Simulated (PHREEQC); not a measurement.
PHREEQC input (ion-association model, phreeqc.dat):

```
SOLUTION 1
  temp 25
  units mmol/kgw
  pH 7 charge
  B 2.8
END
```

Output (species under 1e-08 mol/kgw left out):

```
Initial solution 1.

-----------------------------Solution composition------------------------------

	Elements           Molality       Moles

	B                 2.800e-03   2.800e-03

----------------------------Description of solution----------------------------

                                       pH  =   5.895      Charge balance
                                       pe  =   4.000
    Specific Conductance (µS/cm,  25°C)  = 0
                        Density (g/cm³)  =   0.99711
                               Volume (L)  =   1.00308
                        Activity of water  =   1.000
                 Ionic strength (mol/kgw)  =   1.275e-06
                       Mass of water (kg)  =   1.000e+00
                 Total alkalinity (eq/kg)  =   4.935e-21
                       Temperature (°C)  =  25.00
                  Electrical balance (eq)  =  -4.935e-21
 Percent error, 100*(Cat-|An|)/(Cat+|An|)  =  -0.00
                               Iterations  =   6
                                  Total H  = 1.110208e+02
                                  Total O  = 5.551462e+01

----------------------------Distribution of species----------------------------

                                               Log       Log       Log    mole V
   Species          Molality    Activity  Molality  Activity     Gamma  cm³/mol

   H+              1.275e-06   1.273e-06    -5.895    -5.895    -0.001      0.00
   H2O             5.551e+01   1.000e+00     1.744    -0.000     0.000     18.07
B             2.800e-03
   H3BO3           2.799e-03   2.799e-03    -2.553    -2.553     0.000     39.23
   H2BO3-          1.267e-06   1.265e-06    -5.897    -5.898    -0.001     (0)

------------------------------Saturation indices-------------------------------

  Phase               SI** log IAP   log K(298 K,   1 atm)

  H2(g)           -19.84    -22.94   -3.10  H2
  H2O(g)           -1.50     -0.00    1.50  H2O
  O2(g)           -43.61    -46.50   -2.89  O2

**For a gas, SI = log10(fugacity). Fugacity = pressure * phi / 1 atm.
  For ideal gases, phi = 1.
```

No solid was allowed to form. Rows of some solids may be left out of the saturation table. The pe isn't typed and stays at its default of 4, so the indices of metals, sulfur and redox gases mean little. The printed conductance leaves out ions that have no diffusion coefficient in the database.
